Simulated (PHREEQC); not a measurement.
Solution (25 °C): 0.37 mol/kgw KHSO4 and 0.0035 mol/kgw SrBr2. Closed to the air; pH follows from the charge balance.

Equilibrium calculation in PHREEQC: ion-association model, wateq4f.dat.

Precipitation was switched off in this run.

Estimate the pH, ionic strength.

pH 1.02; ionic strength 0.552 mol/kgw.

In which forms is K present?

K+ 90 %, KSO4- 10 % of the K.

Examples of supersaturated solids here: Celestite. Others may be too.
